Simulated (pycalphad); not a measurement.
# Invariant reactions of Mn-Si

Source of the numbers: pycalphad with the COST 507 light-alloy database (1999); pressure 1 atm. No gas phase is included, though pure Mn would boil below 2350 K. These are 1990s assessments: newer ones move some temperatures and phases. Kinetics are ignored, which matters at the lower temperatures.

```tsv
type	reaction on cooling	T (K)	Si in phase 1 (at.%)	Si in phase 2 (at.%)	Si in phase 3 (at.%)
eutectic	liquid → MN5SI3 + MNSI	1513.4	37.5	43.9	50.0
peritectic	bcc + liquid → β-Mn	1445.4	3.5	4.7	8.0
peritectoid	bcc + β-Mn → fcc	1426.6	2.4	2.5	3.3
peritectic	MNSI + liquid → MN11SI19	1423.4	50.0	63.3	63.9
eutectic	liquid → MN11SI19 + diamond (Si)	1417.1	63.3	67.4	100
peritectic	liquid + MN5SI3 → MN3SI	1348.0	23.9	25.0	37.5
peritectic	β-Mn + liquid → MN9SI2	1312.7	14.1	17.5	19.1
eutectic	liquid → MN9SI2 + MN3SI	1309.3	17.5	19.7	25.0
eutectoid	β-Mn → α-Mn + MN6SI	870.6	7.5	8.7	15.0
```

Phases 1 to 3 are ordered by rising Si content. The map covers 500 K to 2350 K; reactions that its mapper missed or could not classify are not listed.

Database names, with the compositions (at.%) that they take in these runs: MN5SI3: Mn 62 Si 37; MNSI: Mn 50 Si 50; MN11SI19: Si 63 Mn 37; MN3SI: Mn 75 Si 25; MN9SI2: Mn 82 Si 18; MN6SI: Mn 85 Si 15.
